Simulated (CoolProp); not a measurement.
A single-stage vapour-compression cycle with the fluid: evaporating at 205.15 K (dew point), condensing at 239.15 K (bubble point), superheat 5 K, subcooling 0 K, compressor efficiency 0.75, no pressure losses. The same conditions are run with several fluids, on thermodynamics alone (safety and materials aside).

Values from CoolProp's reference Helmholtz-energy equation of state of each fluid (CHF3 (R23): Penoncello 2003; propylene: Lemmon 2013; R143a: Lemmon and Jacobsen 2000; R13: Platzer 1990; CH2F2 (R32): Tillner-Roth 1997; CH3F (R41): Lemmon 2006). The equations of Platzer and Polt are older, rougher fits.

```csv
fluid,cooling COP,pressure ratio,discharge temperature (K),refrigerating effect (kJ/kg),volumetric capacity (kJ/m³)
CHF3 (R23),3.73,4.10,290.4,186,1700
propylene,3.96,5.01,285.7,393,[?]
R143a,[?],5.41,275.3,199,331
R13,3.76,3.75,270.1,113,1410
CH2F2 (R32),3.80,5.67,327.5,349,433
CH3F (R41),3.76,[?],[?],406,1450
```

Problem. Fill in the missing entries.

Solution. 
- propylene, volumetric capacity (kJ/m³): 347
- R143a, cooling COP: 3.94
- CH3F (R41), pressure ratio: 4.11
- CH3F (R41), discharge temperature (K): 314.2
